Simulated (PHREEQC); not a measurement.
0.082 mol of Pyrite (FeS2) reacts with 1 kg of water holding 0.016 mol NaHCO3 and 0.096 mol H2SO4 at 25 °C by the database's rate law, with log area 1.6 (m² per mol), exponents 0.67, 0.5 (O2) and -0.11 (H+). Oxygen alone is held at its pressure in air (log pO2 = -0.68). No CO2 enters from the air. Nothing may precipitate in this run.

Base run: PHREEQC, ion-association model, phreeqc.dat. Each further column changes one thing. The table gives dissolved Fe (mol/kgw).

```tsv
time (s)	base	surface area ten times larger
200	8.73e-8	8.73e-7
502	2.19e-7	2.19e-6
796	3.47e-7	3.47e-6
2000	8.73e-7	8.73e-6
5020	2.19e-6	2.19e-5
7960	3.47e-6	3.47e-5
20000	8.73e-6	8.72e-5
50200	2.19e-5	0.000219
79600	3.47e-5	0.000347
200000	8.72e-5	0.000870
```
